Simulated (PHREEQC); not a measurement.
HCl is added in steps, without added water, to 1 kg of water holding 0.002 mol FeCl3 and 3.3e-05 mol MgSO4, at 25 °C. O2 is buffered at 0.21 atm. CO2 from the air is kept out. Precipitation was switched off in this run.

Base run: PHREEQC, ion-association model, phreeqc.dat. Each further column changes one thing. The table gives Fe(OH)2+ (mol/kgw).

```
HCl added (mol)      base  all activity coefficients set to 1  Debye-Hückel limiting law  Davies equation for every ion  metal-ligand complexes left out
---------------  --------  ----------------------------------  -------------------------  -----------------------------  -------------------------------
0                0.000183                          (withheld)                 (withheld)                       0.000184                         0.000183
0.001375          9.96e-5                            0.000133                 (withheld)                        9.92e-5                         0.000101
0.00275           6.10e-5                             8.48e-5                 (withheld)                        6.00e-5                          6.33e-5
0.004125          4.03e-5                             5.80e-5                    3.64e-5                        3.92e-5                          4.28e-5
0.0055            2.82e-5                             4.16e-5                    2.48e-5                        2.70e-5                          3.05e-5
0.006875          2.05e-5                             3.09e-5                    1.77e-5                        1.95e-5                       (withheld)
0.00825           1.55e-5                             2.37e-5                    1.31e-5                        1.45e-5                          1.74e-5
0.009625          1.20e-5                             1.86e-5                    9.92e-6                        1.12e-5                          1.38e-5
0.011             9.46e-6                             1.48e-5                    7.71e-6                        8.76e-6                          1.11e-5
```

Question: What belongs in the gaps?

Answer: 
- 0, all activity coefficients set to 1: 0.000230
- 0, Debye-Hückel limiting law: 0.000177
- 0.001375, Debye-Hückel limiting law: 9.46e-5
- 0.00275, Debye-Hückel limiting law: 5.64e-5
- 0.006875, metal-ligand complexes left out: 2.27e-5

In at least one series the solution becomes supersaturated in solids that the run did not let form, among them Goethite.
